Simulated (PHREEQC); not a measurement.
Part of a PHREEQC output (ion-association model, wateq4f.dat) (species under 1e-09 mol/kgw left out):

```
Initial solution 1.

-----------------------------Solution composition------------------------------

	Elements           Molality       Moles

	Cl                1.600e-03   1.600e-03
	N(5)              3.800e-02   3.800e-02
	Pb                8.000e-04   8.000e-04

----------------------------Description of solution----------------------------

                                       pH  =   1.484      Charge balance
                                       pe  =   4.000
                        Activity of water  =   0.999
                 Ionic strength (mol/kgw)  =   4.004e-02
                       Mass of water (kg)  =   1.000e+00
                 Total alkalinity (eq/kg)  =  -3.800e-02
                       Temperature (°C)  =  20.00
                  Electrical balance (eq)  =   8.673e-13
 Percent error, 100*(Cat-|An|)/(Cat+|An|)  =   0.00
                               Iterations  =   8
                                  Total H  = 1.110504e+02
                                  Total O  = 5.562022e+01

----------------------------Distribution of species----------------------------

                                               Log       Log       Log    mole V
   Species          Molality    Activity  Molality  Activity     Gamma  cm³/mol

   H+              3.800e-02   3.282e-02    -1.420    -1.484    -0.064      0.00
   H2O             5.551e+01   9.987e-01     1.744    -0.001     0.000     18.05
Cl            1.600e-03
   Cl-             1.583e-03   1.312e-03    -2.800    -2.882    -0.082     (0)
   PbCl+           1.656e-05   1.383e-05    -4.781    -4.859    -0.078     (0)
   PbCl2           3.133e-08   3.162e-08    -7.504    -7.500     0.004     (0)
N(5)          3.800e-02
   NO3-            3.783e-02   3.114e-02    -1.422    -1.507    -0.085     (0)
   PbNO3+          1.657e-04   1.384e-04    -3.781    -3.859    -0.078     (0)
Pb            8.000e-04
   Pb+2            6.177e-04   3.005e-04    -3.209    -3.522    -0.313     (0)
   PbNO3+          1.657e-04   1.384e-04    -3.781    -3.859    -0.078     (0)
   PbCl+           1.656e-05   1.383e-05    -4.781    -4.859    -0.078     (0)
   PbCl2           3.133e-08   3.162e-08    -7.504    -7.500     0.004     (0)

------------------------------Saturation indices-------------------------------

  Phase               SI** log IAP   log K(293 K,   1 atm)

  Cotunnite        -4.45     -9.29   -4.84  PbCl2
  H2(g)           -10.97    -14.10   -3.13  H2
  H2O(g)           -1.64     -0.00    1.64  H2O
  Litharge        -13.48     -0.56   12.92  PbO
  Massicot        -13.67     -0.56   13.12  PbO
  Minium          -65.67      9.30   74.97  Pb3O4
  O2(g)           -62.98    -65.83   -2.85  O2
  Pb(OH)2          -8.88     -0.56    8.32  Pb(OH)2
  Pb2O(OH)2       -27.31     -1.11   26.20  PbO:Pb(OH)2
  Pb2O3           -51.18      9.86   61.04  Pb2O3
  PbMetal         -15.79    -11.52    4.26  Pb
  PbO:0.3H2O      -13.54     -0.56   12.98  PbO:0.33H2O
  Plattnerite     -39.77     10.41   50.18  PbO2

**For a gas, SI = log10(fugacity). Fugacity = pressure * phi / 1 atm.
  For ideal gases, phi = 1.
```

Task: What share of the Cl does its main species hold, and what mean charge does dissolved Cl carry?

Result: Cl- holds 99 % of the Cl; over all its species the charge per Cl is -0.98.

No solid was allowed to form. Species that the database lacks are ignored. Rows of some solids may be left out of the saturation table. The pe isn't typed and stays at its default of 4, so the indices of metals, sulfur and redox gases mean little.
